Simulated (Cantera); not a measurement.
## Stirred combustor or abatement burner

A perfectly stirred reactor is fed with C2H4 : O2 : N2 = 1 : 7.6 : 21.9 (molar parts), at 1.01 bar; it is adiabatic with a 525 K inlet, and is followed from long to short residence time, starting on the burning branch (τ in s: 0.16, 0.071, 0.031, 0.014, 0.006, 0.0026, 0.0011, 0.0005, 0.00022, 9.5e-05, 4.2e-05).

Cantera simulation using GRI-Mech 3.0 (53 species, 325 reactions); the numbers are that mechanism's predictions, not measurements. GRI-Mech 3.0 was tuned for natural gas; its chemistry of ethylene as a main component is partial and can be far from experiment.

```json
[
 {"τ (s)": "0.16", "T (K)": "1740", "x C2H4": "4.04e-6", "x O2": "0.151", "x H": "7.81e-6", "x CO": "0.000261", "x CH2CO": "2.70e-6", "x NO": "2.02e-5"},
 {"τ (s)": "0.071", "T (K)": "1737", "x C2H4": "6.47e-6", "x O2": "0.151", "x H": "1.67e-5", "x CO": "0.000446", "x CH2CO": "4.59e-6", "x NO": "1.75e-5"},
 {"τ (s)": "0.031", "T (K)": "1731", "x C2H4": "1.03e-5", "x O2": "0.151", "x H": "3.65e-5", "x CO": "0.000769", "x CH2CO": "7.69e-6", "x NO": "1.46e-5"},
 {"τ (s)": "0.014", "T (K)": "1723", "x C2H4": "1.58e-5", "x O2": "0.151", "x H": "7.66e-5", "x CO": "0.00129", "x CH2CO": "1.24e-5", "x NO": "1.16e-5"},
 {"τ (s)": "0.0060", "T (K)": "1708", "x C2H4": "2.51e-5", "x O2": "0.151", "x H": "0.000165", "x CO": "0.00223", "x CH2CO": "2.00e-5", "x NO": "8.70e-6"},
 {"τ (s)": "0.0026", "T (K)": "1686", "x C2H4": "4.05e-5", "x O2": "0.151", "x H": "0.000338", "x CO": "0.00381", "x CH2CO": "3.16e-5", "x NO": "6.55e-6"},
 {"τ (s)": "0.0011", "T (K)": "1651", "x C2H4": "6.97e-5", "x O2": "0.152", "x H": "0.000657", "x CO": "0.00656", "x CH2CO": "5.02e-5", "x NO": "5.03e-6"},
 {"τ (s)": "0.00050", "T (K)": "1603", "x C2H4": "0.000126", "x O2": "0.153", "x H": "0.00109", "x CO": "0.0109", "x CH2CO": "7.84e-5", "x NO": "3.81e-6"},
 {"τ (s)": "0.00022", "T (K)": "1527", "x C2H4": "0.000285", "x O2": "0.158", "x H": "0.00154", "x CO": "0.0185", "x CH2CO": "0.000140", "x NO": "2.19e-6"},
 {"τ (s)": "9.5e-5", "T (K)": "525", "x C2H4": "0.0328", "x O2": "0.249", "x H": "<1e-12", "x CO": "<1e-12", "x CH2CO": "<1e-12", "x NO": "<1e-12"},
 {"τ (s)": "4.2e-5", "T (K)": "525", "x C2H4": "0.0328", "x O2": "0.249", "x H": "<1e-12", "x CO": "<1e-12", "x CH2CO": "<1e-12", "x NO": "<1e-12"}
]
```
x: mole fraction; the columns are a selection and need not sum to one.
